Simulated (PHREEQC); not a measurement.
PHREEQC input (Pitzer model, pitzer.dat):

```
SOLUTION 1
  temp 20
  units mol/kgw
  pH 7 charge
  Cl 2.07
  K 1.3
  Br 0.07
  Sr 0.035
  Li 0.77
END
```

Output (species under 1e-10 mol/kgw left out):

```
Initial solution 1.

-----------------------------Solution composition------------------------------

	Elements           Molality       Moles

	Br                7.000e-02   7.000e-02
	Cl                2.070e+00   2.070e+00
	K                 1.300e+00   1.300e+00
	Li                7.700e-01   7.700e-01
	Sr                3.500e-02   3.500e-02

----------------------------Description of solution----------------------------

                                       pH  =   6.866      Charge balance
                                       pe  =   4.000
    Specific Conductance (µS/cm,  20°C)  = 134068
                        Density (g/cm³)  =   1.07790
                               Volume (L)  =   1.05596
                        Activity of water  =   0.926
                 Ionic strength (mol/kgw)  =   2.175e+00
                       Mass of water (kg)  =   1.000e+00
                 Total alkalinity (eq/kg)  =  -3.458e-17
                       Temperature (°C)  =  20.00
                  Electrical balance (eq)  =  -2.386e-14
 Percent error, 100*(Cat-|An|)/(Cat+|An|)  =  -0.00
                               Iterations  =   6
                         Gamma iterations  =   4
                      Osmotic coefficient  =   1.00788
                         Density of water  =   0.99820
                                  Total H  = 1.110124e+02
                                  Total O  = 5.550622e+01

----------------------------Distribution of species----------------------------

                                                    MacInnes  MacInnes
                                MacInnes       Log       Log       Log    mole V
   Species          Molality    Activity  Molality  Activity     Gamma  cm³/mol

   H+              1.054e-07   1.360e-07    -6.977    -6.866     0.111      0.00
   OH-             1.054e-07   4.659e-08    -6.977    -7.332    -0.354     -0.66
   H2O             5.551e+01   9.258e-01     1.744    -0.033     0.000     18.05
Br            7.000e-02
   Br-             7.000e-02   4.181e-02    -1.155    -1.379    -0.224     25.44
Cl            2.070e+00
   Cl-             2.070e+00   1.175e+00     0.316     0.070    -0.246     19.16
K             1.300e+00
   K+              1.300e+00   8.943e-01     0.114    -0.049    -0.162     10.29
Li            7.700e-01
   Li+             7.700e-01   9.143e-01    -0.114    -0.039     0.075     -0.16
Sr            3.500e-02
   Sr+2            3.500e-02   1.033e-02    -1.456    -1.986    -0.530    -15.46

------------------------------Saturation indices-------------------------------

  Phase               SI** log IAP   log K(293 K,   1 atm)

  H2O(g)           -1.67     -0.03    1.63  H2O
  Sylvite          -0.82      0.02    0.84  KCl

**For a gas, SI = log10(fugacity). Fugacity = pressure * phi / 1 atm.
  For ideal gases, phi = 1.
```

No solid was allowed to form. Species that the database lacks are ignored. Rows of some solids may be left out of the saturation table. The pe isn't typed and stays at its default of 4, so the indices of metals, sulfur and redox gases mean little.
